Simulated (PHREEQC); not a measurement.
Part of a PHREEQC output (Pitzer model, pitzer.dat) (species under 1e-09 mol/kgw left out):

```
Initial solution 1.

-----------------------------Solution composition------------------------------

	Elements           Molality       Moles

	B                 7.200e-02   7.200e-02
	Cl                3.700e+00   3.700e+00
	K                 3.700e+00   3.700e+00
	Na                3.600e-02   3.600e-02
	Si                3.000e-05   3.000e-05

----------------------------Description of solution----------------------------

                                       pH  =   8.955      Charge balance
                                       pe  =   4.000
    Specific Conductance (µS/cm,  20°C)  = 208521
                        Density (g/cm³)  =   1.14811
                               Volume (L)  =   1.11621
                        Activity of water  =   0.880
                 Ionic strength (mol/kgw)  =   3.738e+00
                       Mass of water (kg)  =   1.000e+00
                 Total alkalinity (eq/kg)  =   3.600e-02
                       Temperature (°C)  =  20.00
                  Electrical balance (eq)  =  -8.477e-13
 Percent error, 100*(Cat-|An|)/(Cat+|An|)  =  -0.00
                               Iterations  =  21
                         Gamma iterations  =   5
                      Osmotic coefficient  =   0.94885
                         Density of water  =   0.99820
                                  Total H  = 1.112420e+02
                                  Total O  = 5.574706e+01

----------------------------Distribution of species----------------------------

                                                    MacInnes  MacInnes
                                MacInnes       Log       Log       Log    mole V
   Species          Molality    Activity  Molality  Activity     Gamma  cm³/mol

   OH-             6.825e-06   5.424e-06    -5.166    -5.266    -0.100      1.46
   H2O             5.551e+01   8.797e-01     1.744    -0.056     0.000     18.05
B             7.200e-02
   B(OH)4-         3.169e-02   9.673e-03    -1.499    -2.014    -0.515     (0)
   B(OH)3          3.065e-02   2.117e-02    -1.514    -1.674    -0.161     38.83
   B4O5(OH)4-2     1.610e-03   1.758e-05    -2.793    -4.755    -1.962     (0)
   B3O3(OH)4-      1.075e-03   3.273e-04    -2.969    -3.485    -0.516     (0)
Cl            3.700e+00
   Cl-             3.700e+00   2.103e+00     0.568     0.323    -0.245     19.54
K             3.700e+00
   K+              3.700e+00   2.088e+00     0.568     0.320    -0.248     11.05
Na            3.600e-02
   Na+             3.600e-02   2.417e-02    -1.444    -1.617    -0.173      0.55
Si            3.000e-05
   H4SiO4          2.247e-05   2.282e-05    -4.648    -4.642     0.007     52.53
   H3SiO4-         7.512e-06   2.532e-06    -5.124    -5.597    -0.472     29.55
   H2SiO4-2        1.481e-08   1.109e-10    -7.829    -9.955    -2.126     (0)

------------------------------Saturation indices-------------------------------

  Phase               SI** log IAP   log K(293 K,   1 atm)

  Borax            -4.76      7.70   12.46  Na2(B4O5(OH)4):8H2O
  Boric_acid,s     -1.64     -1.67   -0.03  B(OH)3
  Chalcedony       -0.92     -4.53   -3.61  SiO2
  H2O(g)           -1.69     -0.06    1.63  H2O
  Halite           -2.86     -1.29    1.57  NaCl
  K2B4O7:4H2O      -2.00     11.91   13.91  K2B4O7:4H2O
  KB5O8:4H2O       -3.60      1.07    4.67  KB5O8:4H2O
  NaB5O8:5H2O      -6.82     -0.92    5.89  NaB5O8:5H2O
  NaBO2:4H2O       -4.07      5.50    9.57  NaBO2:4H2O
  Quartz           -0.48     -4.53   -4.05  SiO2
  SiO2(a)          -1.82     -4.53   -2.71  SiO2
  Sylvite          -0.20      0.64    0.84  KCl

**For a gas, SI = log10(fugacity). Fugacity = pressure * phi / 1 atm.
  For ideal gases, phi = 1.
```

What share of the Si does its main species hold, and what mean charge does dissolved Si carry?

H4SiO4 holds 75 % of the Si; over all its species the charge per Si is -0.25.

No solid was allowed to form. In brines, pH and single-ion activities rest on the MacInnes convention. Rows of some solids may be left out of the saturation table. The pe isn't typed and stays at its default of 4, so the indices of metals, sulfur and redox gases mean little.
